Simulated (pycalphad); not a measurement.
All values are pycalphad results on the COST 507 light-alloy database (1999) (1 atm), not direct measurements. These are 1990s assessments: newer ones move some temperatures and phases. Diffusion is slow at the low end, where real alloys seldom reach equilibrium.

### Question
Which phases does Cr-56 at.% Zn hold at 607 K, with what compositions and amounts?

### Answer
bcc with <0.01 at.% Zn and CRZN13 with 92.9 at.% Zn. The lever rule gives (56 − 0.0)/(92.9 − 0.0) = 0.60 of CRZN13 and 0.40 of bcc.

### Question
Which phases does Cr-78 at.% Zn hold at 827 K, with what compositions and amounts?

### Answer
bcc with <0.01 at.% Zn and liquid with 99.35 at.% Zn. The lever rule gives (78 − 0.0)/(99.4 − 0.0) = 0.79 of liquid and 0.21 of bcc.

### Question
Which phases does Cr-4 at.% Zn hold at 442 K, with what compositions and amounts?

### Answer
bcc with <0.01 at.% Zn and CRZN13 with 92.9 at.% Zn. The lever rule gives (4 − 0.0)/(92.9 − 0.0) = 0.04 of CRZN13 and 0.96 of bcc.

### Question
Which phases does Cr-48 at.% Zn hold at 350 K, with what compositions and amounts?

### Answer
bcc with <0.01 at.% Zn and CRZN13 with 92.9 at.% Zn. The lever rule gives (48 − 0.0)/(92.9 − 0.0) = 0.52 of CRZN13 and 0.48 of bcc.

Database names, with the compositions (at.%) that they take in these runs: CRZN13: Zn 93 Cr 7.
